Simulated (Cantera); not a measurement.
Reactions in the system C-Cl-Ti

Standard-state values (1 bar) from the NASA 1993 polynomials, evaluated with Cantera. Values are per mole of reaction as written; species without (g) are pure solids or liquids, kept so even where they would boil at 1 bar. TiC: taken at fixed stoichiometry.

8 TiCl₃(g) + CCl₄(g) = TiC + 7 TiCl₄(g)

```tsv
T (K)	ΔH° (kJ)	ΔS° (J/K)	ΔG° (kJ)	log10 K
1023	-1105.0	-314.9	-782.8	39.97
1173	-1103.1	-313.2	-735.7	32.76
1323	-1101.1	-311.6	-688.9	27.20
1473	-1098.8	-310.0	-642.2	22.77
1623	-1096.4	-308.4	-595.9	19.18
1773	-1093.6	-306.8	-549.7	16.19
1923	-1090.7	-305.2	-503.8	13.69
```

TiCl₄(g) + C = TiC + 4 Cl(g)

| T (K) | ΔH° (kJ) | ΔS° (J/K) | ΔG° (kJ) | log10 K |
|---|---|---|---|---|
| 1023 | 1075.8 | 344.7 | 723.1 | -36.92 |
| 1173 | 1077.4 | 346.2 | 671.3 | -29.89 |
| 1323 | 1079.0 | 347.5 | 619.3 | -24.45 |
| 1473 | 1080.5 | 348.6 | 567.1 | -20.11 |
| 1623 | 1082.0 | 349.6 | 514.7 | -16.57 |
| 1773 | 1083.6 | 350.5 | 462.2 | -13.62 |
| 1923 | 1085.2 | 351.4 | 409.6 | -11.13 |
